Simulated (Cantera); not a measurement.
What does this Cantera script print?

```python
import numpy as np
import cantera as ct

gas_names = """
    CL2 TiO
""".split()
cond_names = """
    TiCL2(s) Ti4O7(s) Ti4O7(L)
""".split()


# ... load() reads the species with a 1 bar reference pressure and builds the phases ...
species = {s.name: s for s in load("nasa_gas.yaml", gas_names) + load("nasa_condensed.yaml", cond_names)}
# Each term lists the table entries of one substance; the one whose range holds T is used.
reactions = {
    '3 TiCl2 + Ti4O7 = 3 Cl2(g) + 7 TiO(g)':
        [(-3, ['TiCL2(s)']), (-1, ['Ti4O7(s)', 'Ti4O7(L)']), (3, ['CL2']), (7, ['TiO'])],
}


def pick(names, T):
    return next(species[n] for n in names if species[n].thermo.min_temp <= T <= species[n].thermo.max_temp)


results = []
for label, terms in reactions.items():
    print(label)
    print("     T/K   dH/kJ  dS/(J/K)   dG/kJ   log10 K")
    for T in [300, 575, 650, 725, 800, 875, 950, 1025, 1100, 1175, 1250]:
        used = [(nu, pick(names, T)) for nu, names in terms]
        dH = sum(nu * s.thermo.h(T) for nu, s in used) / 1e6
        dS = sum(nu * s.thermo.s(T) for nu, s in used) / 1e3
        dG = dH - T * dS / 1e3
        logK = -dG * 1e6 / (ct.gas_constant * T * np.log(10))
        results.append((label, T, dH, dS, dG, logK, [s.name for _, s in used]))
        print(f"{T:8g} {dH:8.1f} {dS:8.1f} {dG:8.1f} {logK:8.2f}")
```

Result:

```
3 TiCl2 + Ti4O7 = 3 Cl2(g) + 7 TiO(g)
     T/K   dH/kJ  dS/(J/K)   dG/kJ   log10 K
     300   5331.6   1842.2   4779.0  -832.07
     575   5298.5   1765.6   4283.3  -389.10
     650   5287.6   1747.8   4151.5  -333.61
     725   5276.2   1731.3   4021.0  -289.70
     800   5264.4   1715.8   3891.8  -254.10
     875   5252.2   1701.2   3763.7  -224.67
     950   5239.5   1687.2   3636.6  -199.95
    1025   5226.3   1673.9   3510.6  -178.90
    1100   5212.7   1661.1   3385.5  -160.76
    1175   5198.7   1648.8   3261.4  -144.98
    1250   5184.2   1636.8   3138.2  -131.13
```

Source: NASA polynomial tables (part measured, part estimated), evaluated in Cantera. Condensed species are held in their standard states even where they would react or evaporate.
